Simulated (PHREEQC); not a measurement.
0.69 mol of Pyrite (FeS2) reacts with 1 kg of water holding 0.065 mol NaCl at 25 °C by the database's rate law, with log area 0.9 (m² per mol), exponents 0.67, 0.5 (O2) and -0.11 (H+). O2 is buffered at 0.21 atm. No CO2 enters from the air. Precipitation was switched off in this run.

Base run: PHREEQC, ion-association model, phreeqc.dat. Each further column changes one thing. The table gives pH.

```csv
time (s),base,surface area ten times larger
4000,4.70,3.86
6340,4.53,3.70
15900,4.19,3.40
25200,4.02,3.25
40000,3.86,3.11
100000,3.55,2.85
159000,3.40,2.71
400000,3.11,2.45
634000,2.98,2.31
1000000,2.85,2.18
2520000,2.58,1.91
4000000,2.45,1.78
```

In at least one series the solution becomes supersaturated in solids that the run did not let form, among them Fe(OH)3(a).
